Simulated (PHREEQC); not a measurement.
Part of a PHREEQC output (ion-association model, phreeqc.dat) (species under 1e-09 mol/kgw left out):

```
Initial solution 1.

-----------------------------Solution composition------------------------------

	Elements           Molality       Moles

	Cl                2.600e-02   2.600e-02
	K                 2.600e-02   2.600e-02
	Na                2.600e-02   2.600e-02
	Si                5.500e-06   5.500e-06

----------------------------Description of solution----------------------------

                                       pH  =  12.318      Charge balance
                                       pe  =   4.000
    Specific Conductance (µS/cm,  25°C)  = 8980
                        Density (g/cm³)  =   0.99943
                               Volume (L)  =   1.00355
                        Activity of water  =   0.998
                 Ionic strength (mol/kgw)  =   5.200e-02
                       Mass of water (kg)  =   1.000e+00
                 Total alkalinity (eq/kg)  =   2.600e-02
                       Temperature (°C)  =  25.00
                  Electrical balance (eq)  =  -6.052e-14
 Percent error, 100*(Cat-|An|)/(Cat+|An|)  =  -0.00
                               Iterations  =   9
                                  Total H  = 1.110384e+02
                                  Total O  = 5.553223e+01

----------------------------Distribution of species----------------------------

                                               Log       Log       Log    mole V
   Species          Molality    Activity  Molality  Activity     Gamma  cm³/mol

   OH-             2.599e-02   2.102e-02    -1.585    -1.677    -0.092     -3.87
   H2O             5.551e+01   9.982e-01     1.744    -0.001     0.000     18.07
Cl            2.600e-02
   Cl-             2.600e-02   2.111e-02    -1.585    -1.676    -0.091     18.26
K             2.600e-02
   K+              2.600e-02   2.107e-02    -1.585    -1.676    -0.091      9.17
Na            2.600e-02
   Na+             2.600e-02   2.139e-02    -1.585    -1.670    -0.085     -1.21
Si            5.500e-06
   H3SiO4-         4.401e-06   3.582e-06    -5.356    -5.446    -0.089     28.16
   H2SiO4-2        1.087e-06   5.070e-07    -5.964    -6.295    -0.331     (0)
   H4SiO4          1.154e-08   1.167e-08    -7.938    -7.933     0.005     52.08

------------------------------Saturation indices-------------------------------

  Phase               SI** log IAP   log K(298 K,   1 atm)

  Chalcedony       -4.38     -7.93   -3.55  SiO2
  H2(g)           -32.69    -35.79   -3.10  H2
  H2O(g)           -1.50     -0.00    1.50  H2O
  Halite           -4.92     -3.35    1.57  NaCl
  O2(g)           -17.92    -20.81   -2.89  O2
  Quartz           -3.95     -7.93   -3.98  SiO2
  SiO2(a)          -5.22     -7.93   -2.71  SiO2
  Sylvite          -4.25     -3.35    0.90  KCl

**For a gas, SI = log10(fugacity). Fugacity = pressure * phi / 1 atm.
  For ideal gases, phi = 1.
```

Task: What share of the Si does its main species hold, and what mean charge does dissolved Si carry?

Result: H3SiO4- holds 80 % of the Si; over all its species the charge per Si is -1.20.

This is a speciation only: nothing precipitates in the calculation. Species that the database lacks are ignored. Rows of some solids may be left out of the saturation table. The pe isn't typed and stays at its default of 4, so the indices of metals, sulfur and redox gases mean little.
